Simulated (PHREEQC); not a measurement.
Predominance of Ca at 25 °C: total Ca 9e-06 mol/kgw, in an inert sodium salt; pH is set by adding NaOH or an inert acid, and the ionic strength runs from 0.010 to 0.43 mol/kgw over the map. No CO2 enters from the air. The second axis is log10 of total P in mol/kgw; Ca is present as Ca, under 0.21 atm of O2. The run lets Portlandite, Hydroxyapatite precipitate or redissolve, and no other solid.  Each point names the form that holds most of the Ca.

The numbers come from PHREEQC with the ion-association model, wateq4f.dat.

```
log total P | pH from 2 to 12 in steps of 0.62
  -1.2 | 11111111444333333
 -1.53 | 11111111444233333
 -1.87 | 11111111144222333
  -2.2 | 11111111111222233
 -2.53 | 11111111111222222
 -2.87 | 11111111111222222
  -3.2 | 11111111111222222
 -3.53 | 11111111111122222
 -3.87 | 11111111111122222
  -4.2 | 11111111111122222
 -4.53 | 11111111111112222
 -4.87 | 11111111111112222
  -5.2 | 11111111111111222
```

Key: 1 = Ca+2, 2 = Hydroxyapatite (solid), 3 = CaPO4-, 4 = CaHPO4 (aq).

Phases and species missing from the database can't appear, and slow reactions may keep a real system off this map. H3PO4, which wateq4f.dat lacks, is added to it with the constant of phreeqc.dat.
